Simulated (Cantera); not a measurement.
Cantera with NASA thermochemical tables; ideal gases at 1 bar, condensed phases pure. Values are per mole of reaction as written; species without (g) are pure solids or liquids, kept so even where they would boil at 1 bar.

Problem. Between 300 and 1675 K, where is each reaction favourable under standard conditions?
- O(g) + B2O2(g) → B2O3(g)
- 3 O(g) + 2 BCl3(g) → 6 Cl(g) + B2O3(g)
- B2O3(g) → 2 B + O3(g)

Solution. 
- O(g) + B2O2(g) → B2O3(g): ΔG° is -593 kJ at 300 K and -418 kJ at 1675 K; it stays negative (K > 1). ΔH° is -635 kJ and ΔS° -130 J/K at 1675 K.
- 3 O(g) + 2 BCl3(g) → 6 Cl(g) + B2O3(g): ΔG° is -113 kJ at 300 K and -415 kJ at 1675 K; it stays negative (K > 1). ΔH° is -40 kJ and ΔS° 224 J/K at 1675 K.
- B2O3(g) → 2 B + O3(g): ΔG° is 988 kJ at 300 K and 1026 kJ at 1675 K; it stays positive (K < 1). ΔH° is 990 kJ and ΔS° -22 J/K at 1675 K.
